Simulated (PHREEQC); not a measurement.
PHREEQC input (ion-association model, wateq4f.dat):

```
SOLUTION 1
  temp 25
  units mmol/kgw
  pH 7 charge
  Na 27
END
```

Output (species under 1e-12 mol/kgw left out):

```
Initial solution 1.

-----------------------------Solution composition------------------------------

	Elements           Molality       Moles

	Na                2.700e-02   2.700e-02

----------------------------Description of solution----------------------------

                                       pH  =  12.361      Charge balance
                                       pe  =   4.000
                        Activity of water  =   0.999
                 Ionic strength (mol/kgw)  =   2.700e-02
                       Mass of water (kg)  =   1.000e+00
                 Total alkalinity (eq/kg)  =   2.700e-02
                       Temperature (°C)  =  25.00
                  Electrical balance (eq)  =  -1.298e-11
 Percent error, 100*(Cat-|An|)/(Cat+|An|)  =  -0.00
                               Iterations  =   6
                                  Total H  = 1.110394e+02
                                  Total O  = 5.553322e+01

----------------------------Distribution of species----------------------------

                                               Log       Log       Log    mole V
   Species          Molality    Activity  Molality  Activity     Gamma  cm³/mol

   OH-             2.700e-02   2.295e-02    -1.569    -1.639    -0.070     (0)
   H2O             5.551e+01   9.991e-01     1.744    -0.000     0.000     18.07
Na            2.700e-02
   Na+             2.700e-02   2.315e-02    -1.569    -1.636    -0.067     (0)

------------------------------Saturation indices-------------------------------

  Phase               SI** log IAP   log K(298 K,   1 atm)

  H2(g)           -32.72    -35.87   -3.15  H2
  H2O(g)           -1.51     -0.00    1.51  H2O
  O2(g)           -17.75    -20.64   -2.89  O2

**For a gas, SI = log10(fugacity). Fugacity = pressure * phi / 1 atm.
  For ideal gases, phi = 1.
```

This is a speciation only: nothing precipitates in the calculation. Rows of some solids may be left out of the saturation table. The pe isn't typed and stays at its default of 4, so the indices of metals, sulfur and redox gases mean little.
